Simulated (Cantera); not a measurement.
Input (Python, Cantera) and output of one run.

```python
import numpy as np
import cantera as ct

gas_names = """
    Electron C C+ C- CF CF+ CF2 CF2+ CF3 CF3+ CF4 CH CH+ CHF3 CH2 CH2F2 CH3 CH3F CH4 C2 C2+ C2- C2F2
    C2F4 C2H C2HF C2H2,acetylene C2H2,vinylidene C2H3,vinyl C2H4 C2H5 C2H6 C3 C3H3,propargyl C3H4,allene
    C3H4,propyne C3H4,cyclo- C3H5,allyl C3H6,propylene C3H6,cyclo- C3H7,n-propyl C3H7,i-propyl C3H8 C4
    C4H2 C4H4,1,3-cyclo- C4H6,butadiene C4H6,2-butyne C4H6,cyclo- C4H8,1-butene C4H8,cis2-buten
    C4H8,tr2-butene C4H8,isobutene C4H8,cyclo- C4H9,n-butyl C4H9,i-butyl C4H9,s-butyl C4H9,t-butyl
    C4H10,isobutane C4H10,n-butane C5 C5H6,1,3cyclo- C5H8,cyclo- C5H10,1-pentene C5H10,cyclo-
    C5H11,pentyl C5H11,t-pentyl C5H12,n-pentane C5H12,i-pentane CH3C(CH3)2CH3 C6H2 C6H5,phenyl C6H6
    C6H10,cyclo- C6H12,1-hexene C6H12,cyclo- C6H13,n-hexyl C7H7,benzyl C7H8 C7H14,1-heptene
    C7H15,n-heptyl C7H16,n-heptane C8H8,styrene C8H10,ethylbenz C8H16,1-octene C8H17,n-octyl
    C8H18,isooctane C8H18,n-octane C9H19,n-nonyl C10H8,naphthale C10H21,n-decyl C12H9,o-bipheny
    C12H10,bipheny F F+ F- F2 H H+ H- HF H2 H2+ H2- H2F2 H3F3 H4F4 H5F5 H6F6 H7F7
""".split()
cond_names = """
    C(gr) C6H6(L) C7H8(L) C8H18(L),n-octa
""".split()


def load(file, names, dense=False):
    # The tables refer to 1 bar. Condensed volumes are neglected.
    table = {s.name: s for s in ct.Species.list_from_file(file)}
    out = []
    for n in names:
        d = dict(table[n].input_data)
        d["thermo"] = dict(d["thermo"], **{"reference-pressure": 1e5})
        if dense:
            d["equation-of-state"] = {"model": "constant-volume", "density": "1e6 g/cm^3"}
        out.append(ct.Species.from_dict(d))
    return out


gas = ct.Solution(thermo="ideal-gas", species=load("nasa_gas.yaml", gas_names))
cond = {s.name: ct.Solution(thermo="fixed-stoichiometry", species=[s], name=s.name)
        for s in load("nasa_condensed.yaml", cond_names, dense=True)}
atoms = {
    'CH2F2': {'C': 1, 'H': 2, 'F': 2},
    'F2': {'F': 2},
    'H2': {'H': 2},
}
top_T = {'C(gr)': 4500}  # K; cautious upper limits of use, not melting points


def equilibrate(T, P, feed):
    n = {}
    for name, mol in feed.items():
        for a, k in atoms[name].items():
            n[a] = n.get(a, 0.0) + k * mol
    gas.TPX = T, P, n
    mass = sum(n.values()) * gas.mean_molecular_weight
    gas.equilibrate("TP")
    valid = [c for c in cond.values() if c.min_temp <= T <= top_T.get(c.name, c.max_temp)]
    mix = ct.Mixture([(gas, mass / gas.mean_molecular_weight)] + [(c, 0.0) for c in valid])
    mix.T, mix.P = T, P
    mix.equilibrate("TP", solver="vcs", rtol=1e-11, max_steps=5000)
    return mix


results = []
feed = {'CH2F2': 1, 'F2': 0.1, 'H2': 0.32}  # mol
P = 92000  # Pa
for T in [3000, 3500, 4000, 4500, 5000]:
    mix = equilibrate(T, P, feed)
    results.append((T, P, feed, dict(zip(mix.species_names, mix.species_moles))))
    x = sorted(zip(gas.X, gas.species_names), reverse=True)
    print(f"T = {T:g} K  P = {P:g} Pa  gas = {mix.phase_moles(0):.4g} mol")
    print("   x: " + "  ".join(f"{s} {v:.3e}" for v, s in x if v > 1e-06))
    print("   condensed (mol): " + ("  ".join(f"{mix.phase(i).name} {mix.phase_moles(i):.4g}"
          for i in range(1, mix.n_phases) if mix.phase_moles(i) > 1e-12) or "none"))
```

Output:

```
T = 3000 K  P = 92000 Pa  gas = 2.479 mol
   x: HF 8.835e-01  H2 6.533e-02  H 4.208e-02  C2H2,acetylene 4.064e-03  F 3.522e-03  C2H 4.499e-04  CF 4.075e-04  C3 3.391e-04  C4H2 1.055e-04  CF2 6.901e-05  C 5.509e-05  C2HF 3.732e-05  C2 3.445e-05  C2H2,vinylidene 1.281e-05  C5 6.206e-06  CH 6.065e-06  CH2 4.680e-06  H2F2 3.745e-06  CH3 3.125e-06  C6H2 2.905e-06  C4 1.146e-06
   condensed (mol): C(gr) 0.9721
T = 3500 K  P = 92000 Pa  gas = 2.76 mol
   x: HF 7.519e-01  H 1.131e-01  F 3.397e-02  H2 3.373e-02  C3 3.175e-02  CF 9.445e-03  C2H 7.640e-03  C2H2,acetylene 7.238e-03  C2 3.557e-03  C 3.228e-03  C5 2.124e-03  CF2 7.670e-04  C4H2 6.470e-04  C4 3.692e-04  C2HF 3.027e-04  CH 1.263e-04  C6H2 6.224e-05  C2H2,vinylidene 6.071e-05  CH2 2.035e-05  H2F2 2.491e-06  CH3 2.440e-06  C2F2 1.456e-06  C3H3,propargyl 1.097e-06
   condensed (mol): C(gr) 0.5543
T = 4000 K  P = 92000 Pa  gas = 3.477 mol
   x: HF 4.698e-01  H 2.356e-01  F 1.334e-01  C3 5.495e-02  CF 2.748e-02  C 2.648e-02  H2 2.010e-02  C2 1.724e-02  C2H 9.500e-03  C2H2,acetylene 1.658e-03  C5 1.478e-03  CF2 9.230e-04  C4 6.407e-04  CH 4.728e-04  C2HF 1.555e-04  C4H2 5.642e-05  C2H2,vinylidene 2.849e-05  CH2 2.309e-05  CF+ 4.748e-06  Electron 2.533e-06  C6H2 2.105e-06  C2F2 1.711e-06  F- 1.546e-06
   condensed (mol): none
T = 4500 K  P = 92000 Pa  gas = 4.472 mol
   x: H 3.675e-01  F 2.674e-01  HF 1.973e-01  C 8.380e-02  CF 2.666e-02  C2 2.224e-02  C3 1.956e-02  H2 1.039e-02  C2H 3.748e-03  CH 7.158e-04  CF2 3.120e-04  C2H2,acetylene 1.559e-04  C4 1.425e-04  C5 9.859e-05  C2HF 2.137e-05  CF+ 2.008e-05  Electron 1.512e-05  CH2 1.205e-05  C2H2,vinylidene 4.615e-06  F- 4.583e-06  C2- 1.288e-06
   condensed (mol): none
T = 5000 K  P = 92000 Pa  gas = 5.337 mol
   x: H 4.270e-01  F 3.411e-01  C 1.408e-01  HF 5.840e-02  CF 1.264e-02  C2 1.215e-02  H2 4.055e-03  C3 2.558e-03  C2H 6.455e-04  CH 5.423e-04  Electron 4.730e-05  CF2 4.671e-05  CF+ 4.243e-05  C+ 1.095e-05  C4 8.576e-06  C2H2,acetylene 7.002e-06  F- 5.826e-06  CH2 3.148e-06  C5 1.503e-06  C2HF 1.161e-06
   condensed (mol): none
```

Cantera equilibrium calculation (NASA polynomials, part measured and part estimated; ideal gas, pure solids and liquids).
